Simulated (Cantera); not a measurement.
Feed: 1 mol HI, 0.47 mol O₂, held at 1027 °C and 0.100 bar.

Cantera equilibrium calculation (NASA polynomials, part measured and part estimated; ideal gas, pure solids and liquids). Candidate condensed phases: H₂O, I₂; 12 gas species. The numbers say what is thermodynamically allowed, not how fast it happens.

Base state: I 0.451, H₂O 0.317, O₂ 0.140, I₂ 0.0912, HI 0.000648, OH 3.00e-5 (mole fractions); condensed: gas only.

What changes in the equilibrium state with this change: HI replaced by SF₆?


| species | before | after |
|---|---|---|
| SF₆ | 0 | 0.629 |
| O₂ | 0.140 | 0.287 |
| F | 0 | 0.0661 |
| I | 0.451 | 0 |
| H₂O | 0.317 | 0 |
| I₂ | 0.0912 | 0 |
| SO₂F₂ | 0 | 0.0164 |
| HI | 0.000648 | 0 |
| SF₄ | 0 | 0.000618 |
The tables' values for SOF₂, SF₅ are old estimates; treat these amounts as uncertain. Further candidate phases: S.
